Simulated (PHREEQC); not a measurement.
Part of a PHREEQC output (ion-association model, wateq4f.dat) (species under 1e-09 mol/kgw left out):

```
Initial solution 1.

-----------------------------Solution composition------------------------------

	Elements           Molality       Moles

	C(4)              5.327e-06   5.327e-06  Equilibrium with CO2(g)
	K                 6.100e-03   6.100e-03
	N(5)              7.800e-04   7.800e-04
	P                 6.100e-03   6.100e-03
	Si                3.600e-06   3.600e-06

----------------------------Description of solution----------------------------

                                       pH  =   3.479      Charge balance
                                       pe  =   4.000
                        Activity of water  =   1.000
                 Ionic strength (mol/kgw)  =   6.463e-03
                       Mass of water (kg)  =   1.000e+00
                 Total alkalinity (eq/kg)  =  -7.800e-04
                       Total CO2 (mol/kg)  =   5.327e-06
                       Temperature (°C)  =  75.00
                  Electrical balance (eq)  =   8.415e-17
 Percent error, 100*(Cat-|An|)/(Cat+|An|)  =   0.00
                               Iterations  =  17
                                  Total H  = 1.110254e+02
                                  Total O  = 5.553298e+01

----------------------------Distribution of species----------------------------

                                               Log       Log       Log    mole V
   Species          Molality    Activity  Molality  Activity     Gamma  cm³/mol

   H+              3.608e-04   3.317e-04    -3.443    -3.479    -0.036      0.00
   H2O             5.551e+01   9.998e-01     1.744    -0.000     0.000     18.48
C(4)          5.327e-06
   CO2             5.319e-06   5.327e-06    -5.274    -5.274     0.001     (0)
   HCO3-           8.380e-09   7.650e-09    -8.077    -8.116    -0.040     (0)
K             6.100e-03
   K+              6.100e-03   5.546e-03    -2.215    -2.256    -0.041     (0)
   KHPO4-          1.461e-08   1.334e-08    -7.835    -7.875    -0.040     (0)
N(5)          7.800e-04
   NO3-            7.800e-04   7.082e-04    -3.108    -3.150    -0.042     (0)
P             6.100e-03
   H2PO4-          5.677e-03   5.183e-03    -2.246    -2.285    -0.040     (0)
   H3PO4           4.210e-04   4.217e-04    -3.376    -3.375     0.001     (0)
   HPO4-2          1.782e-06   1.233e-06    -5.749    -5.909    -0.160     (0)
   KHPO4-          1.461e-08   1.334e-08    -7.835    -7.875    -0.040     (0)
Si            3.600e-06
   H4SiO4          3.600e-06   3.605e-06    -5.444    -5.443     0.001     (0)

------------------------------Saturation indices-------------------------------

  Phase               SI** log IAP   log K(348 K,   1 atm)

  Chalcedony       -2.39     -5.44   -3.05  SiO2
  CO2(g)           -3.40     -5.27   -1.87  CO2
  Cristobalite     -2.43     -5.44   -3.01  SiO2
  H2(g)           -14.96    -18.29   -3.34  H2
  H2O(g)           -0.40     -0.00    0.40  H2O
  O2(g)           -38.88    -41.97   -3.10  O2
  Quartz           -2.09     -5.44   -3.35  SiO2
  Silicagel        -2.89     -5.44   -2.55  SiO2
  SiO2(a)          -3.08     -5.44   -2.36  SiO2

**For a gas, SI = log10(fugacity). Fugacity = pressure * phi / 1 atm.
  For ideal gases, phi = 1.
```

Question: What share of the P does its main species hold, and what mean charge does dissolved P carry?

Answer: H2PO4- holds 93 % of the P; over all its species the charge per P is -0.93.

Precipitation was switched off in this run. Complexes and solids missing from the database can't appear. H3PO4, which wateq4f.dat lacks, is added to it with the constant of phreeqc.dat. Constants without temperature data keep their 25 °C values here. Rows of some solids may be left out of the saturation table. The pe isn't typed and stays at its default of 4, so the indices of metals, sulfur and redox gases mean little. Solids whose constants lack an enthalpy keep their 25 °C log K in the table.
